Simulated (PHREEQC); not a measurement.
**Leach liquor (model solution)**

Solution (25 °C): 0.015 mol/kgw HCl, 0.072 mol/kgw NiSO4, 0.0041 mol/kgw MgSO4 and 0.1 mol/kgw LiI. Closed to the air; pH follows from the charge balance.

The numbers come from PHREEQC with the ion-association model, wateq4f.dat.

```
Item                       Value
-----------------  -------------
pH                          2.24
ionic strength     0.291 mol/kgw
activity of water          0.994
total alkalinity    -15.0 meq/kg
```

```json
[
 {"species": "I-", "molality": "0.100", "activity": "0.0734", "log γ": "-0.134"},
 {"species": "Li+", "molality": "0.0958", "activity": "0.0705", "log γ": "-0.133"},
 {"species": "Ni+2", "molality": "0.0472", "activity": "0.0137", "log γ": "-0.537"},
 {"species": "SO4-2", "molality": "0.0382", "activity": "0.00971", "log γ": "-0.595"},
 {"species": "NiSO4", "molality": "0.0243", "activity": "0.0260", "log γ": "0.029"},
 {"species": "Cl-", "molality": "0.0145", "activity": "0.00992", "log γ": "-0.165"},
 {"species": "HSO4-", "molality": "0.00769", "activity": "0.00541", "log γ": "-0.153"},
 {"species": "H+", "molality": "0.00731", "activity": "0.00573", "log γ": "-0.106"},
 {"species": "LiSO4-", "molality": "0.00418", "activity": "0.00299", "log γ": "-0.146"},
 {"species": "Mg+2", "molality": "0.00245", "activity": "0.000776", "log γ": "-0.499"},
 {"species": "MgSO4", "molality": "0.00165", "activity": "0.00177", "log γ": "0.029"},
 {"species": "NiCl+", "molality": "0.000465", "activity": "0.000342", "log γ": "-0.134"},
 {"species": "Ni(SO4)2-2", "molality": "4.66e-5", "activity": "1.35e-5", "log γ": "-0.537"},
 {"species": "NiCl2", "molality": "1.15e-5", "activity": "1.23e-5", "log γ": "0.029"}
]
```

Precipitation was switched off in this run.
